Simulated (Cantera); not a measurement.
A perfectly stirred reactor is fed with 5.24 % C2H4, 19.9 % O2, 74.9 % N2, at 5.00 bar; it is adiabatic with a 325 K inlet, and is followed from long to short residence time, starting on the burning branch (τ in s: 0.068, 0.029, 0.012, 0.0052, 0.0022, 0.00095, 0.0004, 0.00017, 7.3e-05, 3.1e-05, 1.3e-05).

Cantera simulation using GRI-Mech 3.0 (53 species, 325 reactions); the numbers are that mechanism's predictions, not measurements. GRI-Mech 3.0 was tuned for natural gas; its chemistry of ethylene as a main component is partial and can be far from experiment.

x: mole fraction; the columns are a selection and need not sum to one.

```json
[
 {"τ (s)": "0.068", "T (K)": "2181", "x C2H4": "9.43e-7", "x O2": "0.0413", "x H2": "0.000259", "x CH4": "2.78e-8", "x CH2": "1.47e-8", "x NO": "0.00141"},
 {"τ (s)": "0.029", "T (K)": "2180", "x C2H4": "2.08e-6", "x O2": "0.0417", "x H2": "0.000291", "x CH4": "5.94e-8", "x CH2": "3.39e-8", "x NO": "0.000844"},
 {"τ (s)": "0.012", "T (K)": "2175", "x C2H4": "4.48e-6", "x O2": "0.0420", "x H2": "0.000362", "x CH4": "1.21e-7", "x CH2": "7.91e-8", "x NO": "0.000499"},
 {"τ (s)": "0.0052", "T (K)": "2166", "x C2H4": "8.67e-6", "x O2": "0.0425", "x H2": "0.000496", "x CH4": "2.15e-7", "x CH2": "1.72e-7", "x NO": "0.000322"},
 {"τ (s)": "0.0022", "T (K)": "2149", "x C2H4": "1.61e-5", "x O2": "0.0432", "x H2": "0.000743", "x CH4": "3.62e-7", "x CH2": "3.66e-7", "x NO": "0.000217"},
 {"τ (s)": "0.00095", "T (K)": "2123", "x C2H4": "2.82e-5", "x O2": "0.0443", "x H2": "0.00113", "x CH4": "6.01e-7", "x CH2": "7.38e-7", "x NO": "0.000151"},
 {"τ (s)": "0.00040", "T (K)": "2082", "x C2H4": "___", "x O2": "0.0460", "x H2": "___", "x CH4": "___", "x CH2": "___", "x NO": "___"},
 {"τ (s)": "0.00017", "T (K)": "2026", "x C2H4": "___", "x O2": "0.0486", "x H2": "___", "x CH4": "___", "x CH2": "___", "x NO": "___"},
 {"τ (s)": "7.3e-5", "T (K)": "1951", "x C2H4": "0.000176", "x O2": "0.0525", "x H2": "0.00340", "x CH4": "6.13e-6", "x CH2": "5.11e-6", "x NO": "4.97e-5"},
 {"τ (s)": "3.1e-5", "T (K)": "1843", "x C2H4": "0.000413", "x O2": "0.0594", "x H2": "0.00443", "x CH4": "2.31e-5", "x CH2": "9.79e-6", "x NO": "2.80e-5"},
 {"τ (s)": "1.3e-5", "T (K)": "325", "x C2H4": "0.0524", "x O2": "0.199", "x H2": "<1e-12", "x CH4": "<1e-12", "x CH2": "<1e-12", "x NO": "<1e-12"}
]
```

Problem. Fill in the missing entries.

Solution. 
- 0.00040, x C2H4: 5.00e-5
- 0.00040, x H2: 0.00172
- 0.00040, x CH4: 1.09e-6
- 0.00040, x CH2: 1.46e-6
- 0.00040, x NO: 0.000104
- 0.00017, x C2H4: 9.08e-5
- 0.00017, x H2: 0.00249
- 0.00017, x CH4: 2.32e-6
- 0.00017, x CH2: 2.76e-6
- 0.00017, x NO: 7.24e-5
